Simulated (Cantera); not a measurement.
## Stirred combustor or abatement burner

A perfectly stirred reactor is fed with 3.64 % C2H6, 20.2 % O2, 76.1 % N2, at 33000 Pa; it is adiabatic with a 723 K inlet, and is followed from long to short residence time, starting on the burning branch (τ in s: 0.066, 0.023, 0.0083, 0.003, 0.0011, 0.00037, 0.00013, 4.7e-05, 1.7e-05).

Cantera simulation using GRI-Mech 3.0 (53 species, 325 reactions); the numbers are that mechanism's predictions, not measurements.

```csv
τ (s),T (K),x C2H6,x O2,x CH2,x CH2CO,x H
0.066,2026,8.69e-7,0.0734,8.21e-8,1.08e-6,0.000473
0.023,1991,2.00e-6,0.0740,1.74e-7,2.32e-6,0.00104
0.0083,1943,4.47e-6,0.0747,3.51e-7,4.46e-6,0.00205
0.0030,1883,1.04e-5,0.0760,7.06e-7,8.27e-6,0.00358
0.0011,1818,2.59e-5,0.0780,1.47e-6,1.59e-5,0.00531
0.00037,1741,8.56e-5,0.0831,3.89e-6,4.02e-5,0.00613
0.00013,723,0.0364,0.202,<1e-12,<1e-12,<1e-12
4.7e-5,723,0.0364,0.202,<1e-12,<1e-12,<1e-12
1.7e-5,723,0.0364,0.202,<1e-12,<1e-12,<1e-12
```
x: mole fraction; the columns are a selection and need not sum to one.
